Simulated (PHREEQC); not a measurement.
Make-up at 20 °C: 0.015 mol SrCl2, 0.0077 mol Na2SO4 and 0.0026 mol KCl per kg of water. Closed to the air; pH follows from the charge balance.

Model: Pitzer model, pitzer.dat, run in PHREEQC.

```
quantity                          before    after
-------------------------------  -------  -------
HSO4- (mol/kgw)                  1.92e-8  1.03e-7
SI of Celestite (SrSO4)            +1.75    +2.19
SI of Mirabilite (Na2SO4:10H2O)    -4.99    -2.31
```

Task: Name the change that produced these shifts.
A) KCl from 0.0026 to 0.026 mol/kgw
B) KCl from 0.0026 to 0.0039 mol/kgw
C) Na2SO4 from 0.0077 to 0.077 mol/kgw
D) temperature from 20 to 65 °C

Result: C, Na2SO4 from 0.0077 to 0.077 mol/kgw

No solid was allowed to form. Some of these states are supersaturated (in Celestite, for instance).
